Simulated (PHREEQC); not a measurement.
PHREEQC input (ion-association model, phreeqc.dat):

```
SOLUTION 1
  temp 25
  units mg/L
  pH 2.73
  pe 12
  Na 1800
  K 785
  Ca 15.8
  Mg 268
  Cl 644
  S(6) 5340 as SO4
  Cu(2) 108
END
```

Output (species under 1e-10 mol/kgw left out):

```
Initial solution 1.

-----------------------------Solution composition------------------------------

	Elements           Molality       Moles

	Ca                3.978e-04   3.978e-04
	Cl                1.833e-02   1.833e-02
	Cu(2)             1.715e-03   1.715e-03
	K                 2.026e-02   2.026e-02
	Mg                1.112e-02   1.112e-02
	Na                7.900e-02   7.900e-02
	S(6)              5.609e-02   5.609e-02

----------------------------Description of solution----------------------------

                                       pH  =   2.730
                                       pe  =  12.000
    Specific Conductance (µS/cm,  25°C)  = 10751
                        Density (g/cm³)  =   1.00482
                               Volume (L)  =   1.00420
                        Activity of water  =   0.997
                 Ionic strength (mol/kgw)  =   1.544e-01
                       Mass of water (kg)  =   1.000e+00
                 Total alkalinity (eq/kg)  =  -5.371e-03
                       Temperature (°C)  =  25.00
                  Electrical balance (eq)  =   5.931e-04
 Percent error, 100*(Cat-|An|)/(Cat+|An|)  =   0.27
                               Iterations  =   6
                                  Total H  = 1.110178e+02
                                  Total O  = 5.573058e+01

----------------------------Distribution of species----------------------------

                                               Log       Log       Log    mole V
   Species          Molality    Activity  Molality  Activity     Gamma  cm³/mol

   H+              2.305e-03   1.862e-03    -2.637    -2.730    -0.093      0.00
   H2O             5.551e+01   9.970e-01     1.744    -0.001     0.000     18.07
Ca            3.978e-04
   Ca+2            2.244e-04   7.748e-05    -3.649    -4.111    -0.462    -17.30
   CaSO4           1.706e-04   1.767e-04    -3.768    -3.753     0.015      7.50
   CaHSO4+         2.853e-06   2.163e-06    -5.545    -5.665    -0.120     (0)
Cl            1.833e-02
   Cl-             1.831e-02   1.346e-02    -1.737    -1.871    -0.134     18.41
   CuCl+           1.557e-05   1.149e-05    -4.808    -4.940    -0.132      1.06
   CuCl2           8.011e-08   8.301e-08    -7.096    -7.081     0.015     31.02
Cu(2)         1.715e-03
   Cu+2            8.976e-04   3.172e-04    -3.047    -3.499    -0.452    -25.83
   CuSO4           8.017e-04   8.307e-04    -3.096    -3.081     0.015     13.09
   CuCl+           1.557e-05   1.149e-05    -4.808    -4.940    -0.132      1.06
   CuCl2           8.011e-08   8.301e-08    -7.096    -7.081     0.015     31.02
   CuOH+           2.302e-09   1.698e-09    -8.638    -8.770    -0.132     (0)
K             2.026e-02
   K+              1.864e-02   1.364e-02    -1.729    -1.865    -0.136      9.30
   KSO4-           1.613e-03   1.229e-03    -2.792    -2.910    -0.118     34.45
Mg            1.112e-02
   MgSO4           5.720e-03   5.927e-03    -2.243    -2.227     0.015      5.84
   Mg+2            5.403e-03   1.971e-03    -2.267    -2.705    -0.438    -21.01
Na            7.900e-02
   Na+             7.424e-02   5.649e-02    -1.129    -1.248    -0.119     -1.00
   NaSO4-          4.767e-03   3.632e-03    -2.322    -2.440    -0.118     17.04
S(6)          5.609e-02
   SO4-2           3.995e-02   1.283e-02    -1.398    -1.892    -0.493     15.88
   MgSO4           5.720e-03   5.927e-03    -2.243    -2.227     0.015      5.84
   NaSO4-          4.767e-03   3.632e-03    -2.322    -2.440    -0.118     17.04
   HSO4-           3.063e-03   2.322e-03    -2.514    -2.634    -0.120     40.60
   KSO4-           1.613e-03   1.229e-03    -2.792    -2.910    -0.118     34.45
   CuSO4           8.017e-04   8.307e-04    -3.096    -3.081     0.015     13.09
   CaSO4           1.706e-04   1.767e-04    -3.768    -3.753     0.015      7.50
   CaHSO4+         2.853e-06   2.163e-06    -5.545    -5.665    -0.120     (0)

------------------------------Saturation indices-------------------------------

  Phase               SI** log IAP   log K(298 K,   1 atm)

  Gypsum           -1.42     -6.01   -4.58  CaSO4:2H2O
  H2(g)           -29.51    -32.61   -3.10  H2
  H2O(g)           -1.50     -0.00    1.50  H2O
  Halite           -4.69     -3.12    1.57  NaCl
  O2(g)           -24.27    -27.16   -2.89  O2
  Sylvite          -4.64     -3.74    0.90  KCl

**For a gas, SI = log10(fugacity). Fugacity = pressure * phi / 1 atm.
  For ideal gases, phi = 1.
```

Precipitation was switched off in this run. Rows of some solids may be left out of the saturation table.
